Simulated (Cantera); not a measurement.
Cantera run:

```python
import numpy as np
import cantera as ct

gas_names = """
    C CN CO CO2 C2 CCN CNC C2N2 C2O C3 C3O2 C4 C4N2 C5 N NCO NO NO2 NO3 N2 N2O O O2 O3 Si SiC SiC2 SiN
    SiO SiO2 Si2 Si2C Si2N Si3
""".split()
cond_names = """
    C(gr) Si(cr) Si(L) SiC(b) SiO2(Lqz) SiO2(hqz) SiO2(L) Si2N2O(s) Si3N4(a)
""".split()


# ... load() reads the species with a 1 bar reference pressure and builds the phases ...
atoms = {
    'SiC': {'Si': 1, 'C': 1},
    'CO2': {'C': 1, 'O': 2},
    'N2': {'N': 2},
}
top_T = {'C(gr)': 4500, 'SiC(b)': 3050, 'Si2N2O(s)': 2100, 'Si3N4(a)': 2400}  # K; cautious upper limits of use, not melting points


# ... equilibrate(T, P, feed) seeds the gas with the atoms and calls Mixture.equilibrate('TP', solver="vcs", rtol=1e-11, max_steps=5000) ...
results = []
feed = {'SiC': 1, 'CO2': 4.3, 'N2': 6.5}  # mol
P = 79000  # Pa
for T in [1173, 1248, 1323, 1398, 1473, 1548, 1623, 1698, 1773]:
    mix = equilibrate(T, P, feed)
    results.append((T, P, feed, dict(zip(mix.species_names, mix.species_moles))))
    x = sorted(zip(gas.X, gas.species_names), reverse=True)
    print(f"T = {T:g} K  P = {P:g} Pa  gas = {mix.phase_moles(0):.4g} mol")
    print("   x: " + "  ".join(f"{s} {v:.3e}" for v, s in x if v > 0.0001))
    print("   condensed (mol): " + ("  ".join(f"{mix.phase(i).name} {mix.phase_moles(i):.4g}"
          for i in range(1, mix.n_phases) if mix.phase_moles(i) > 1e-12) or "none"))
```

Output:

```
T = 1173 K  P = 79000 Pa  gas = 11.8 mol
   x: N2 5.508e-01  CO 3.390e-01  CO2 1.102e-01
   condensed (mol): SiO2(hqz) 1
T = 1248 K  P = 79000 Pa  gas = 11.8 mol
   x: N2 5.508e-01  CO 3.390e-01  CO2 1.102e-01
   condensed (mol): SiO2(hqz) 1
T = 1323 K  P = 79000 Pa  gas = 11.8 mol
   x: N2 5.508e-01  CO 3.390e-01  CO2 1.102e-01
   condensed (mol): SiO2(hqz) 1
T = 1398 K  P = 79000 Pa  gas = 11.8 mol
   x: N2 5.508e-01  CO 3.390e-01  CO2 1.102e-01
   condensed (mol): SiO2(hqz) 1
T = 1473 K  P = 79000 Pa  gas = 11.8 mol
   x: N2 5.508e-01  CO 3.390e-01  CO2 1.102e-01
   condensed (mol): SiO2(hqz) 1
T = 1548 K  P = 79000 Pa  gas = 11.8 mol
   x: N2 5.508e-01  CO 3.390e-01  CO2 1.102e-01
   condensed (mol): SiO2(hqz) 1
T = 1623 K  P = 79000 Pa  gas = 11.8 mol
   x: N2 5.508e-01  CO 3.390e-01  CO2 1.102e-01
   condensed (mol): SiO2(hqz) 1
T = 1698 K  P = 79000 Pa  gas = 11.8 mol
   x: N2 5.508e-01  CO 3.390e-01  CO2 1.102e-01
   condensed (mol): SiO2(L) 1
T = 1773 K  P = 79000 Pa  gas = 11.8 mol
   x: N2 5.508e-01  CO 3.390e-01  CO2 1.102e-01
   condensed (mol): SiO2(L) 1
```

Cantera equilibrium calculation (NASA polynomials, part measured and part estimated; ideal gas, pure solids and liquids). The tables hold silica as quartz up to 1696 K and as liquid above; real silica turns to tridymite and cristobalite and melts near 1996 K.
